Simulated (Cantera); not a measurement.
An isothermal, constant-pressure homogeneous reactor starts with C2H4 : O2 : N2 = 0.0042 : 0.0056 : 1 (molar parts), equivalence ratio 2.2, at 1148 K and 2.80 bar.

Model: GRI-Mech 3.0 (53 species, 325 reactions), integrated in Cantera. GRI-Mech 3.0 was tuned for natural gas; its chemistry of ethylene as a main component is partial and can be far from experiment.

x: mole fraction; the columns are a selection and need not sum to one.

```csv
t (s),x C2H4,x O2,x NO,x CH2CO,x HO2
0.000400,0.00416,0.00555,<1e-12,3.56e-11,4.39e-11
0.00120,0.00416,0.00555,<1e-12,(withheld),9.18e-9
0.00361,0.00247,0.00365,1.20e-9,(withheld),8.07e-6
0.0109,0.00138,0.00198,1.46e-9,(withheld),2.38e-6
0.0326,0.000807,0.000996,1.29e-9,(withheld),8.26e-7
0.0981,0.000467,0.000422,9.40e-10,(withheld),2.44e-7
0.295,0.000289,0.000160,5.96e-10,(withheld),5.84e-8
0.886,0.000192,5.68e-5,3.89e-10,(withheld),1.11e-8
2.66,0.000137,1.88e-5,2.86e-10,(withheld),1.68e-9
8.00,0.000107,5.45e-6,2.22e-10,(withheld),2.10e-10
```

Question: Some entries are withheld; supply them.

Answer: 
- 0.00120, x CH2CO: 7.43e-9
- 0.00361, x CH2CO: 0.000310
- 0.0109, x CH2CO: 0.000178
- 0.0326, x CH2CO: 7.50e-5
- 0.0981, x CH2CO: 3.18e-5
- 0.295, x CH2CO: 1.46e-5
- 0.886, x CH2CO: 6.39e-6
- 2.66, x CH2CO: 2.34e-6
- 8.00, x CH2CO: 6.56e-7
